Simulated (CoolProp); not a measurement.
A simple Rankine cycle with R1234ze(Z): condensing at 327.15 K, boiler at 1.17 MPa, turbine inlet 371.5 K, turbine efficiency 0.6, pump efficiency 0.6, no recuperator. Each further row changes one setting.

Values from CoolProp's reference Helmholtz-energy equation of state, Akasaka 2019.

```
case                             thermal efficiency (%)  net work (kJ/kg)  heat in (kJ/kg)  turbine exit temperature (K)  volume ratio over the turbine
-------------------------------  ----------------------  ----------------  ---------------  ----------------------------  -----------------------------
as stated                                    (withheld)              11.4              214                         342.9                     (withheld)
turbine inlet 391.5 K                               5.4              12.8              238                         365.3                           2.81
condensing temperature 319.15 K                     6.4              14.3              225                    (withheld)                           3.66
boiler pressure 0.819 MPa                           3.6              8.06       (withheld)                         355.3                           1.92
turbine efficiency 0.5                              4.4              9.35              214                         345.0                           2.92
```

Q: Fill in the missing entries.

A: 
- as stated, thermal efficiency (%): 5.3
- as stated, volume ratio over the turbine: 2.89
- condensing temperature 319.15 K, turbine exit temperature (K): 337.6
- boiler pressure 0.819 MPa, heat in (kJ/kg): 223
